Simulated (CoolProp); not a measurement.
A single-stage vapour-compression cycle with R1234yf: evaporating at 293.15 K (dew point), condensing at 328.15 K (bubble point), superheat 5 K, subcooling 0 K, compressor efficiency 0.65, no pressure losses. Each further row changes one setting.

Model: reference Helmholtz-energy equation of state, Lemmon 2022, in CoolProp.

```json
[
 {"case": "as stated", "cooling COP": "[?]", "pressure ratio": "2.47", "discharge temperature (K)": "337.6", "refrigerating effect (kJ/kg)": "103", "volumetric capacity (kJ/m³)": "3290"},
 {"case": "evaporating temperature 298.15 K", "cooling COP": "5.01", "pressure ratio": "[?]", "discharge temperature (K)": "[?]", "refrigerating effect (kJ/kg)": "107", "volumetric capacity (kJ/m³)": "[?]"},
 {"case": "condensing temperature 323.15 K", "cooling COP": "[?]", "pressure ratio": "[?]", "discharge temperature (K)": "332.2", "refrigerating effect (kJ/kg)": "111", "volumetric capacity (kJ/m³)": "3540"},
 {"case": "subcooling 5 K", "cooling COP": "[?]", "pressure ratio": "2.47", "discharge temperature (K)": "337.6", "refrigerating effect (kJ/kg)": "111", "volumetric capacity (kJ/m³)": "3540"},
 {"case": "superheat 15 K", "cooling COP": "4.22", "pressure ratio": "2.47", "discharge temperature (K)": "347.3", "refrigerating effect (kJ/kg)": "[?]", "volumetric capacity (kJ/m³)": "3420"},
 {"case": "compressor efficiency 0.55", "cooling COP": "3.46", "pressure ratio": "2.47", "discharge temperature (K)": "341.4", "refrigerating effect (kJ/kg)": "103", "volumetric capacity (kJ/m³)": "3290"}
]
```

Q: What belongs in the gaps?

A: 
- as stated, cooling COP: 4.09
- evaporating temperature 298.15 K, pressure ratio: 2.15
- evaporating temperature 298.15 K, discharge temperature (K): 336.9
- evaporating temperature 298.15 K, volumetric capacity (kJ/m³): 3920
- condensing temperature 323.15 K, cooling COP: 5.03
- condensing temperature 323.15 K, pressure ratio: 2.20
- subcooling 5 K, cooling COP: 4.40
- superheat 15 K, refrigerating effect (kJ/kg): 114
